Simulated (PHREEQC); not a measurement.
Predominance of Ca at 10 °C: total Ca 6e-05 mol/kgw, in an inert sodium salt; pH is set by adding NaOH or an inert acid, and the ionic strength runs from 0.10 to 0.60 mol/kgw over the map. No CO2 enters from the air. The second axis is log10 of total P in mol/kgw; Ca is present as Ca, under 0.21 atm of O2. The run lets Portlandite, Hydroxyapatite precipitate or redissolve, and no other solid.  Each point names the form that holds most of the Ca.

Model: ion-association model, wateq4f.dat, run in PHREEQC.

```
log total P | pH from 4 to 13 in steps of 0.75
  -1.2 | 1111322222222
  -1.7 | 1111122222222
  -2.2 | 1111112222222
  -2.7 | 1111112222222
  -3.2 | 1111112222222
  -3.7 | 1111111222222
  -4.2 | 1111111122222
  -4.7 | 1111111112222
  -5.2 | 1111111111111
  -5.7 | 1111111111111
  -6.2 | 1111111111111
  -6.7 | 1111111111111
  -7.2 | 1111111111111
```

Key: 1 = Ca+2, 2 = Hydroxyapatite (solid), 3 = CaHPO4 (aq).

Phases and species missing from the database can't appear, and slow reactions may keep a real system off this map. H3PO4, which wateq4f.dat lacks, is added to it with the constant of phreeqc.dat. Away from 25 °C the constants follow the database's enthalpies or fits; those with neither stay at their 25 °C values.
